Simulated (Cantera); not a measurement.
Input: 1 mol SiH4, a varied amount of O2, at 1.00 Torr.

Equilibrium computed with Cantera from the NASA thermochemical tables; the gas is ideal and each condensed phase is pure. Candidate condensed phases: H2O, Si, SiO2; 18 gas species. Mutual solubility and eutectic melting of coexisting phases are not modelled. The tables hold silica as quartz up to 1696 K and as liquid above; real silica turns to tridymite and cristobalite and melts near 1996 K. Rates play no part.

What condenses at these points (T in K, n(O2) in mol): (1698, 1.8); (2148, 0.68); (1698, 0.2); (1998, 1.1); (948, 0.68); (2148, 0.16); (1398, 0.54)?


| T (K) | n(O2) in mol | condensed phases | Si condensed (%) |
|---|---|---|---|
| 1698 | 1.8 | SiO2 | 100.0 |
| 2148 | 0.68 | gas only | 0.0 |
| 1698 | 0.2 | Si | 59.9 |
| 1998 | 1.1 | SiO2 | 66.5 |
| 948 | 0.68 | Si + SiO2 | 100.0 |
| 2148 | 0.16 | Si | 16.7 |
| 1398 | 0.54 | Si + SiO2 | 88.9 |
